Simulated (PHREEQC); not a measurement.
Dissolve 0.00048 mol/kgw H3AsO3, 1.3 mol/kgw NaOH and 0.000205 mol/kgw K2HPO4 at 20 °C. It is in equilibrium with CO2 at log p = 0 (atm). Otherwise closed; pH follows from the charge balance.

The numbers come from PHREEQC with the ion-association model, wateq4f.dat.

No solid was allowed to form.

Problem. Order these C species by the share of C that they hold, largest first: HCO3-, CO3-2, NaHCO3, NaCO3-, CO2.

Solution. HCO3- (78 %), NaHCO3 (17 %), CO2 (2.4 %), NaCO3- (1.6 %), CO3-2 (0.51 %)

Problem. Order these Na species by the share of Na that they hold, largest first: Na+, NaHCO3, NaCO3-.

Solution. Na+ (81 %), NaHCO3 (17 %), NaCO3- (1.6 %)

The pH is 7.63 and the ionic strength 1.06 mol/kgw. The solution is supersaturated, for example in Nahcolite, so a real one may precipitate; this is no full list. The ionic strength is past about 0.7 mol/kgw, beyond the range of this activity model, so the values are rough. Species that the database lacks are ignored. H3PO4, which wateq4f.dat lacks, is added to it with the constant of phreeqc.dat.
